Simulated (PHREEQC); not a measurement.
PHREEQC input (ion-association model, wateq4f.dat):

```
SOLUTION 1
  temp 20
  units mol/kgw
  pH 7 charge
  S(6) 0.1312
  Cu(2) 0.13
  Cl 0.0176
  Mg 0.0088
END
```

Output (species under 1e-10 mol/kgw left out):

```
Initial solution 1.

-----------------------------Solution composition------------------------------

	Elements           Molality       Moles

	Cl                1.760e-02   1.760e-02
	Cu(2)             1.300e-01   1.300e-01
	Mg                8.800e-03   8.800e-03
	S(6)              1.312e-01   1.312e-01

----------------------------Description of solution----------------------------

                                       pH  =   3.140      Charge balance
                                       pe  =   4.000
                        Activity of water  =   0.996
                 Ionic strength (mol/kgw)  =   2.812e-01
                       Mass of water (kg)  =   1.000e+00
                 Total alkalinity (eq/kg)  =  -2.400e-03
                       Temperature (°C)  =  20.00
                  Electrical balance (eq)  =  -7.122e-14
 Percent error, 100*(Cat-|An|)/(Cat+|An|)  =  -0.00
                               Iterations  =  11
                                  Total H  = 1.110148e+02
                                  Total O  = 5.603102e+01

----------------------------Distribution of species----------------------------

                                               Log       Log       Log    mole V
   Species          Molality    Activity  Molality  Activity     Gamma  cm³/mol

   H+              9.214e-04   7.242e-04    -3.036    -3.140    -0.105      0.00
   H2O             5.551e+01   9.962e-01     1.744    -0.002     0.000     18.05
Cl            1.760e-02
   Cl-             1.689e-02   1.161e-02    -1.772    -1.935    -0.163     (0)
   CuCl+           7.081e-04   4.919e-04    -3.150    -3.308    -0.158     (0)
   CuCl2           2.722e-06   2.904e-06    -5.565    -5.537     0.028     (0)
   CuCl3-          1.574e-10   1.094e-10    -9.803    -9.961    -0.158     (0)
Cu(2)         1.300e-01
   Cu+2            6.764e-02   2.018e-02    -1.170    -1.695    -0.525     (0)
   CuSO4           6.165e-02   6.577e-02    -1.210    -1.182     0.028     (0)
   CuCl+           7.081e-04   4.919e-04    -3.150    -3.308    -0.158     (0)
   CuCl2           2.722e-06   2.904e-06    -5.565    -5.537     0.028     (0)
   CuOH+           3.997e-07   2.777e-07    -6.398    -6.556    -0.158     (0)
   Cu2(OH)2+2      6.906e-08   2.036e-08    -7.161    -7.691    -0.530     (0)
   Cu(OH)2         7.480e-10   7.981e-10    -9.126    -9.098     0.028     (0)
   CuCl3-          1.574e-10   1.094e-10    -9.803    -9.961    -0.158     (0)
Mg            8.800e-03
   MgSO4           4.456e-03   4.754e-03    -2.351    -2.323     0.028     (0)
   Mg+2            4.344e-03   1.398e-03    -2.362    -2.854    -0.492     (0)
S(6)          1.312e-01
   SO4-2           6.362e-02   1.653e-02    -1.196    -1.782    -0.585     (0)
   CuSO4           6.165e-02   6.577e-02    -1.210    -1.182     0.028     (0)
   MgSO4           4.456e-03   4.754e-03    -2.351    -2.323     0.028     (0)
   HSO4-           1.479e-03   1.046e-03    -2.830    -2.980    -0.151     (0)

------------------------------Saturation indices-------------------------------

  Phase               SI** log IAP   log K(293 K,   1 atm)

  Antlerite        -2.60      5.69    8.29  Cu3(OH)4SO4
  Atacamite        -3.48      4.09    7.57  Cu2(OH)3Cl
  Brochantite      -5.07     10.27   15.34  Cu4(OH)6SO4
  Brucite         -13.76      3.42   17.18  Mg(OH)2
  Chalcanthite     -0.83     -3.48   -2.66  CuSO4:5H2O
  Cu(OH)2          -4.25      4.58    8.83  Cu(OH)2
  CuOCuSO4        -10.87      1.11   11.97  CuO:CuSO4
  CuSO4            -6.71     -3.48    3.24  CuSO4
  Epsomite         -2.47     -4.65   -2.18  MgSO4:7H2O
  H2(g)           -14.28    -17.41   -3.13  H2
  H2O(g)           -1.64     -0.00    1.64  H2O
  Langite          -7.02     10.27   17.29  Cu4(OH)6SO4:H2O
  Melanothallite   -9.45     -5.57    3.88  CuCl2
  O2(g)           -56.35    -59.21   -2.85  O2
  Tenorite         -3.23      4.58    7.81  CuO

**For a gas, SI = log10(fugacity). Fugacity = pressure * phi / 1 atm.
  For ideal gases, phi = 1.
```

No solid was allowed to form. Species that the database lacks are ignored. Rows of some solids may be left out of the saturation table. The pe isn't typed and stays at its default of 4, so the indices of metals, sulfur and redox gases mean little.
